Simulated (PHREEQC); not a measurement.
Solution (20 °C): 50 mmol/kgw HCl, 19 mmol/kgw CuSO4 and 0.3 mmol/kgw MgCl2. Closed to the air; pH follows from the charge balance.

All values are PHREEQC results (ion-association model, wateq4f.dat), not measurements.

### Question
Give the saturation index SI = log(IAP/K) of Chalcanthite (CuSO4:5H2O), Epsomite (MgSO4:7H2O), before anything precipitates. Which could form?

### Answer
Chalcanthite -2.15; Epsomite -4.42. All of them are undersaturated. (pH 1.47.)
